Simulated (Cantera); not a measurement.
Reactions in the system Al-F-N

Standard-state values (1 bar) from the NASA 1993 polynomials, evaluated with Cantera. Values are per mole of reaction as written; species without (g) are pure solids or liquids, kept so even where they would boil at 1 bar.

2 NF3(g) + 2 Al → 3 F2(g) + 2 AlN

```
T (K)  ΔH° (kJ)  ΔS° (J/K)  ΔG° (kJ)  log10 K
-----  --------  ---------  --------  -------
600      -374.0       67.3    -414.4    36.08
650      -374.4       66.6    -417.8    33.57
700      -374.9       65.9    -421.1    31.42
750      -375.5       65.1    -424.4    29.55
800      -376.2       64.3    -427.6    27.92
```

2 NF3(g) + 2 Al(g) → 3 F2(g) + 2 AlN

```json
[
 {"T (K)": "600", "ΔH° (kJ)": "-1030.3", "ΔS° (J/K)": "-198.2", "ΔG° (kJ)": "-911.3", "log10 K": "79.34"},
 {"T (K)": "650", "ΔH° (kJ)": "-1030.0", "ΔS° (J/K)": "-197.7", "ΔG° (kJ)": "-901.5", "log10 K": "72.44"},
 {"T (K)": "700", "ΔH° (kJ)": "-1029.6", "ΔS° (J/K)": "-197.2", "ΔG° (kJ)": "-891.6", "log10 K": "66.53"},
 {"T (K)": "750", "ΔH° (kJ)": "-1029.3", "ΔS° (J/K)": "-196.8", "ΔG° (kJ)": "-881.7", "log10 K": "61.41"},
 {"T (K)": "800", "ΔH° (kJ)": "-1029.0", "ΔS° (J/K)": "-196.4", "ΔG° (kJ)": "-871.9", "log10 K": "56.93"}
]
```
